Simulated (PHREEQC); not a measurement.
Solution (5 °C): 4.1 mmol/kgw NH4HF2, 0.14 mmol/kgw H2SiF6, 170 mmol/kgw H3PO4 and 8.1 mmol/kgw HCl. Closed to the air; pH follows from the charge balance.

Equilibrium calculation in PHREEQC: ion-association model, phreeqc.dat.

Task: Give the saturation index SI = log(IAP/K) of Chalcedony (SiO2), SiO2(a) (SiO2), Quartz (SiO2), before anything precipitates. Which could form?

Result: Chalcedony -3.55; SiO2(a) -4.46; Quartz -3.05. All of them are undersaturated. (pH 1.44.)

Away from 25 °C the constants follow the database's enthalpies or fits; those with neither stay at their 25 °C values. SiF6-2 is the database's only silicon fluoride.
